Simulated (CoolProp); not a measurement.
R1234ze(E) at 293.15 K and 0.236 MPa flows at 4.8 m/s in a round tube of 6 mm bore and 0.25 µm roughness, fully developed (64/Re and Nu = 3.66 if laminar; Colebrook and Gnielinski if turbulent). Each further row changes one setting.

The numbers come from the reference Helmholtz-energy equation of state, Thol 2016 in CoolProp.

```
case              Reynolds number  Darcy friction factor  pressure drop (Pa/m)  heat-transfer coefficient (W/(m² K))  mass flow (kg/h)
----------------  ---------------  ---------------------  --------------------  ------------------------------------  ----------------
as stated                     ___                    ___                   542                                   ___               ___
velocity 9.6 m/s            55700                 0.0206                   ___                                   279              11.5
diameter 12 mm              55700                 0.0205                   ___                                   ___               ___
```

**Question.** Some entries are withheld; supply them.

**Answer.** 
- as stated, Reynolds number: 27800
- as stated, Darcy friction factor: 0.0240
- as stated, heat-transfer coefficient (W/(m² K)): 161
- as stated, mass flow (kg/h): 5.74
- velocity 9.6 m/s, pressure drop (Pa/m): 1860
- diameter 12 mm, pressure drop (Pa/m): 231
- diameter 12 mm, heat-transfer coefficient (W/(m² K)): 139
- diameter 12 mm, mass flow (kg/h): 23.0

Viscosity comes from a separate model (Bell 2016), an estimate that may be off by 10 % or more. Thermal conductivity comes from a separate model (Perkins 2011).
